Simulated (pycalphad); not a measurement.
An equivalent pycalphad script:

```python
from pycalphad import Database, equilibrium, calculate, variables as v
import numpy as np
db = Database('COST507.tdb')
comps = ['SI', 'ZR', 'VA']
phases = ['BCC_A2', 'DIAMOND_A4', 'HCP_A3', 'LIQUID', 'OMEGA', 'SI2ZR', 'SI2ZR3', 'SI3ZR5', 'SI4ZR5', 'SIZR', 'SIZR2', 'SIZR3']
eq = equilibrium(db, comps, phases, {v.X('ZR'): 0.555, v.T: np.arange(2800, 499, -50), v.P: 101325, v.N: 1}, output=['HM', 'SM'])
```

CALPHAD calculation (pycalphad, COST 507 light-alloy database (1999)), 1 atm. The data set is of 1999 and partly superseded. Phase fractions are per mole of atoms. Kinetics are ignored, which matters at the lower temperatures.

Results at three of the temperatures:

```
T = 2700.00 K, P = 101325 Pa, N = 1 mol of atoms
G = -250112 J/mol, H = 62272 J/mol, S = 115.70 J/(mol K)  (SER reference)
chemical potentials (J/mol): Si -221171, Zr -273317
phase             fraction      x(Si)      x(Zr)
LIQUID              1.0000     0.4450     0.5550
```

```
T = 1300.00 K, P = 101325 Pa, N = 1 mol of atoms
G = -141289 J/mol, H = -61048 J/mol, S = 61.72 J/(mol K)  (SER reference)
chemical potentials (J/mol): Si -101210, Zr -173424
phase             fraction      x(Si)      x(Zr)
SI4ZR5              0.9900     0.4444     0.5556
SIZR                0.0100     0.5000     0.5000
```

```
T = 850.00 K, P = 101325 Pa, N = 1 mol of atoms
G = -116048 J/mol, H = -73819 J/mol, S = 49.68 J/(mol K)  (SER reference)
chemical potentials (J/mol): Si -77922, Zr -146617
phase             fraction      x(Si)      x(Zr)
SI4ZR5              0.9900     0.4444     0.5556
SIZR                0.0100     0.5000     0.5000
```

Changes of the phase set, refined by bisection:

```
T (K)      phases above     phases below
------  ---------------  ---------------
2527.6           liquid  liquid + SI4ZR5
2476.9  liquid + SI4ZR5    SI4ZR5 + SIZR
```

Database names, with the compositions (at.%) that they take in these runs: SI4ZR5: Zr 56 Si 44; SIZR: Si 50 Zr 50.
